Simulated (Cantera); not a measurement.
Cantera with NASA thermochemical tables; ideal gases at 1 bar, condensed phases pure. Values are per mole of reaction as written; species without (g) are pure solids or liquids, kept so even where they would boil at 1 bar. NbO: taken at fixed stoichiometry.

6 NO(g) + 2 NbO ⇌ Nb2O5 + 3 N2O(g), with ΔH° = -1363.1 kJ and ΔS° = -559.2 J/K at 300 K.

### Question
How far is the shortcut ΔG° ≈ ΔH°(300 K) − T·ΔS°(300 K) from the full temperature-dependent value at 1223, 1423, 1623, 1823, 2023, 2223, 2423, 2623 K?

### Answer
```csv
T (K),shortcut (kJ),full (kJ),difference (kJ),difference in log10 K,condensed phases
1223,-679.1,-690.1,11.0,-0.47,"NbO(s), Nb2O5(s)"
1423,-567.3,-584.4,17.1,-0.63,"NbO(s), Nb2O5(s)"
1623,-455.4,-479.6,24.1,-0.78,"NbO(s), Nb2O5(s)"
1823,-343.6,-377.7,34.1,-0.98,"NbO(s), Nb2O5(l)"
2023,-231.7,-286.8,55.1,-1.42,"NbO(s), Nb2O5(l)"
2223,-119.9,-196.6,76.7,-1.80,"NbO(l), Nb2O5(l)"
2423,-8.0,-93.4,85.4,-1.84,"NbO(l), Nb2O5(l)"
2623,103.8,8.5,95.3,-1.90,"NbO(l), Nb2O5(l)"
```
The shortcut ignores heat capacities and the phase changes listed.
